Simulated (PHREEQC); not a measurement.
City or well water

Synthetic water in mg/L, 20 °C, pH 6.21, pe 1.3:

```tsv
constituent	mg/L
Na	15.2
K	2.19
Ca	21.3
Mg	2.3
Cl	14.8
S(6) as SO4	52.8
Alkalinity as HCO3	27.1
Zn	0.408
Si as SiO2	0.155
Br	0.233
F	0.263
Ba	0.0578
```

Valence states are taken as typed.

The numbers come from PHREEQC with the ion-association model, wateq4f.dat.

This is a speciation only: nothing precipitates in the calculation.

Problem. What charge-balance error does the model give?

Solution. charge-balance error 0.1 %.

Problem. In which forms is S present?

Solution. SO4-2 93 %, CaSO4 5.5 %, MgSO4 1.1 % of the S.

Examples of supersaturated solids here: Barite. Others may be too. Species that the database lacks are ignored. SiF6-2 is the database's only silicon fluoride.
